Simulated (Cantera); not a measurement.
Source: NASA polynomial tables (part measured, part estimated), evaluated in Cantera. Values are per mole of reaction as written; species without (g) are pure solids or liquids, kept so even where they would boil at 1 bar. VN, VO: taken at fixed stoichiometry.

8 VN + 10 NO2(g) ⇌ 4 V2O5 + 9 N2(g), with ΔH° = -4806.9 kJ and ΔS° = -452.5 J/K at 300 K.

Q: How far is the shortcut ΔG° ≈ ΔH°(300 K) − T·ΔS°(300 K) from the full temperature-dependent value at 1475, 1500, 1525, 1550, 1575 K?

A: 
```tsv
T (K)	shortcut (kJ)	full (kJ)	difference (kJ)	difference in log10 K	condensed phases
1475	-4139.6	-4402.7	263.2	-9.32	VN(s), V2O5(l)
1500	-4128.3	-4402.0	273.7	-9.53	VN(s), V2O5(l)
1525	-4116.9	-4401.2	284.3	-9.74	VN(s), V2O5(l)
1550	-4105.6	-4400.5	294.8	-9.94	VN(s), V2O5(l)
1575	-4094.3	-4399.7	305.4	-10.13	VN(s), V2O5(l)
```
The shortcut ignores heat capacities and the phase changes listed.
